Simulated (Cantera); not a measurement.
**Dilute partial oxidation**

An isothermal, constant-pressure homogeneous reactor starts with C2H6 : O2 : N2 : H2 = 0.0098 : 0.012 : 1 : 0.0063 (molar parts), equivalence ratio 3.1, at 1275 K and 1700000 Pa.

Model: GRI-Mech 3.0 (53 species, 325 reactions), integrated in Cantera. The pressure lies above the range GRI-Mech 3.0 was tuned for (to about 10 atm).

```
t (s)       x C2H6      x O2     x N2O       x O     x C2H
--------  --------  --------  --------  --------  --------
2.00e-5    0.00952    0.0117  1.35e-11   2.69e-9    <1e-12
7.96e-5    0.00941    0.0116  4.58e-10   9.58e-9    <1e-12
0.000317   0.00619    0.0104   8.30e-9   1.62e-7  1.05e-11
0.00126   0.000230   0.00198   3.69e-8   8.75e-8  8.46e-11
0.00502    6.92e-5  0.000344   3.99e-8   4.77e-9  1.57e-11
0.0200     3.24e-5   6.28e-5   3.10e-8  2.57e-10  4.95e-12
0.0796     1.94e-5   7.36e-6   1.37e-8  1.16e-11  2.28e-12
0.317      1.47e-5   7.60e-8  7.19e-10    <1e-12  1.83e-12
1.26       1.30e-5    <1e-12    <1e-12    <1e-12  1.61e-12
5.02       1.01e-5    <1e-12    <1e-12    <1e-12  1.08e-12
20.0       6.20e-6    <1e-12    <1e-12    <1e-12    <1e-12
```
x: mole fraction; the columns are a selection and need not sum to one.

Equilibrium at this temperature and pressure: C2H6 <1e-12, O2 <1e-12, N2O <1e-12, O <1e-12, C2H <1e-12 (gas phase only).
